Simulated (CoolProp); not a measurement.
A single-stage vapour-compression cycle with the fluid: evaporating at 286.15 K (dew point), condensing at 309.15 K (bubble point), superheat 5 K, subcooling 0 K, compressor efficiency 0.65, no pressure losses. The same conditions are run with several fluids, on thermodynamics alone (safety and materials aside).

The numbers come from the reference Helmholtz-energy equation of state of each fluid (isopentane: Lemmon 2006; hydrogen chloride: Thol 2018; R1234yf: Lemmon 2022; dimethyl ether: Wu 2011; CH2F2 (R32): Tillner-Roth 1997; sulfur dioxide: Gao 2016) in CoolProp.

```json
[
 {"fluid": "isopentane", "cooling COP": "…", "pressure ratio": "…", "discharge temperature (K)": "317.7", "refrigerating effect (kJ/kg)": "310", "volumetric capacity (kJ/m³)": "…"},
 {"fluid": "hydrogen chloride", "cooling COP": "5.68", "pressure ratio": "1.68", "discharge temperature (K)": "344.6", "refrigerating effect (kJ/kg)": "…", "volumetric capacity (kJ/m³)": "17500"},
 {"fluid": "R1234yf", "cooling COP": "…", "pressure ratio": "1.91", "discharge temperature (K)": "318.0", "refrigerating effect (kJ/kg)": "127", "volumetric capacity (kJ/m³)": "…"},
 {"fluid": "dimethyl ether", "cooling COP": "7.30", "pressure ratio": "1.95", "discharge temperature (K)": "329.9", "refrigerating effect (kJ/kg)": "370", "volumetric capacity (kJ/m³)": "3170"},
 {"fluid": "CH2F2 (R32)", "cooling COP": "6.77", "pressure ratio": "1.86", "discharge temperature (K)": "341.1", "refrigerating effect (kJ/kg)": "…", "volumetric capacity (kJ/m³)": "8180"},
 {"fluid": "sulfur dioxide", "cooling COP": "7.34", "pressure ratio": "…", "discharge temperature (K)": "364.5", "refrigerating effect (kJ/kg)": "340", "volumetric capacity (kJ/m³)": "2430"}
]
```

Task: What belongs in the gaps?

Result: 
- isopentane, cooling COP: 7.42
- isopentane, pressure ratio: 2.26
- isopentane, volumetric capacity (kJ/m³): 560
- hydrogen chloride, refrigerating effect (kJ/kg): 230
- R1234yf, cooling COP: 6.92
- R1234yf, volumetric capacity (kJ/m³): 3300
- CH2F2 (R32), refrigerating effect (kJ/kg): 256
- sulfur dioxide, pressure ratio: 2.17
